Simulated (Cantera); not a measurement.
# Thermodynamics of fluorocarbon and chlorocarbon gases, feed CCl₄ + H₂

Feed: 1 mol CCl₄, 1.4 mol H₂, at 100000 Pa.

Equilibrium computed with Cantera from the NASA thermochemical tables; the gas is ideal and each condensed phase is pure. Candidate condensed phases: C, C₆H₆, C₇H₈, C₈H₁₈; 91 gas species. The numbers say what is thermodynamically allowed, not how fast it happens.

```
T (K)  x HCl   x Cl    x Cl₂      x H₂       x H  n C(graphite)
-----  -----  -----  -------  --------  --------  -------------
2400   0.705  0.282   0.0114  0.000803  0.000451          0.999
2450   0.702  0.287  0.00905   0.00122  0.000700          0.999
2500   0.698  0.291  0.00725   0.00181   0.00107          0.999
2550   0.694  0.296  0.00586   0.00266   0.00161          0.998
2600   0.689  0.300  0.00478   0.00381   0.00237          0.998
2650   0.682  0.305  0.00395   0.00536   0.00343          0.997
2700   0.673  0.310  0.00330   0.00734   0.00487          0.996
2750   0.663  0.317  0.00280   0.00982   0.00678          0.994
```
x: gas mole fraction; n: condensed amount in mol.

From 2400 K to 2750 K the condensed part is C(graphite). The main C-bearing gas is C₂Cl₂ at 2400 K and C₂HCl at 2750 K.
